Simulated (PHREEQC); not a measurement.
Part of a PHREEQC output (ion-association model, wateq4f.dat) (species under 1e-09 mol/kgw left out):

```
Initial solution 1.

-----------------------------Solution composition------------------------------

	Elements           Molality       Moles

	Cl                2.217e-01   2.217e-01
	Cu(2)             1.100e-01   1.100e-01
	Fe(3)             5.500e-04   5.500e-04

----------------------------Description of solution----------------------------

                                       pH  =   3.400      Charge balance
                                       pe  =   4.000
                        Activity of water  =   0.995
                 Ionic strength (mol/kgw)  =   3.001e-01
                       Mass of water (kg)  =   1.000e+00
                 Total alkalinity (eq/kg)  =  -1.100e-03
                       Temperature (°C)  =  25.00
                  Electrical balance (eq)  =  -4.842e-17
 Percent error, 100*(Cat-|An|)/(Cat+|An|)  =  -0.00
                               Iterations  =  10
                                  Total H  = 1.110135e+02
                                  Total O  = 5.550673e+01

----------------------------Distribution of species----------------------------

                                               Log       Log       Log    mole V
   Species          Molality    Activity  Molality  Activity     Gamma  cm³/mol

   H+              5.088e-04   3.980e-04    -3.293    -3.400    -0.107      0.00
   H2O             5.551e+01   9.946e-01     1.744    -0.002     0.000     18.07
Cl            2.217e-01
   Cl-             2.051e-01   1.397e-01    -0.688    -0.855    -0.167     (0)
   CuCl+           1.496e-02   1.029e-02    -1.825    -1.988    -0.162     (0)
   CuCl2           7.202e-04   7.718e-04    -3.143    -3.113     0.030     (0)
   FeCl+2          7.376e-05   1.904e-05    -4.132    -4.720    -0.588     (0)
   FeCl2+          1.619e-05   1.188e-05    -4.791    -4.925    -0.135     (0)
   CuCl3-          5.560e-07   3.825e-07    -6.255    -6.417    -0.162     (0)
   FeCl3           1.548e-07   1.659e-07    -6.810    -6.780     0.030     (0)
   CuCl4-2         1.038e-09   2.678e-10    -8.984    -9.572    -0.588     (0)
Cu(2)         1.100e-01
   Cu+2            9.432e-02   2.737e-02    -1.025    -1.563    -0.537     (0)
   CuCl+           1.496e-02   1.029e-02    -1.825    -1.988    -0.162     (0)
   CuCl2           7.202e-04   7.718e-04    -3.143    -3.113     0.030     (0)
   CuOH+           9.941e-07   6.839e-07    -6.003    -6.165    -0.162     (0)
   Cu2(OH)2+2      7.069e-07   2.046e-07    -6.151    -6.689    -0.538     (0)
   CuCl3-          5.560e-07   3.825e-07    -6.255    -6.417    -0.162     (0)
   Cu(OH)2         3.332e-09   3.570e-09    -8.477    -8.447     0.030     (0)
   CuCl4-2         1.038e-09   2.678e-10    -8.984    -9.572    -0.588     (0)
Fe(3)         5.500e-04
   FeOH+2          2.821e-04   7.280e-05    -3.550    -4.138    -0.588     (0)
   Fe(OH)2+        8.348e-05   6.024e-05    -4.078    -4.220    -0.142     (0)
   FeCl+2          7.376e-05   1.904e-05    -4.132    -4.720    -0.588     (0)
   Fe+3            4.115e-05   4.513e-06    -4.386    -5.346    -0.960     (0)
   Fe2(OH)2+4      2.032e-05   1.427e-07    -4.692    -6.846    -2.154     (0)
   FeCl2+          1.619e-05   1.188e-05    -4.791    -4.925    -0.135     (0)
   Fe3(OH)4+5      4.160e-06   1.796e-09    -5.381    -8.746    -3.365     (0)
   FeCl3           1.548e-07   1.659e-07    -6.810    -6.780     0.030     (0)
   Fe(OH)3         1.810e-08   1.939e-08    -7.742    -7.712     0.030     (0)

------------------------------Saturation indices-------------------------------

  Phase               SI** log IAP   log K(298 K,   1 atm)

  Atacamite        -1.13      6.21    7.34  Cu2(OH)3Cl
  Cu(OH)2          -3.41      5.23    8.64  Cu(OH)2
  Fe(OH)2.7Cl.3     6.61      3.57   -3.04  Fe(OH)2.7Cl0.3
  Fe(OH)3(a)       -0.04      4.85    4.89  Fe(OH)3
  Goethite          5.85      4.85   -1.00  FeOOH
  H2(g)           -14.80    -17.95   -3.15  H2
  H2O(g)           -1.51     -0.00    1.51  H2O
  Hematite         13.71      9.70   -4.01  Fe2O3
  Maghemite         3.32      9.70    6.39  Fe2O3
  Melanothallite   -7.00     -3.27    3.73  CuCl2
  O2(g)           -53.59    -56.48   -2.89  O2
  Tenorite         -2.38      5.24    7.62  CuO

**For a gas, SI = log10(fugacity). Fugacity = pressure * phi / 1 atm.
  For ideal gases, phi = 1.
```

Q: What share of the Cu does its main species hold, and what mean charge does dissolved Cu carry?

A: Cu+2 holds 86 % of the Cu; over all its species the charge per Cu is 1.85.

This is a speciation only: nothing precipitates in the calculation. Saturation is exceeded, for instance for Hematite (slow to form), Goethite (slow to form); the values hold only as long as no solid forms. Species that the database lacks are ignored. Rows of some solids may be left out of the saturation table. The pe isn't typed and stays at its default of 4, so the indices of metals, sulfur and redox gases mean little.
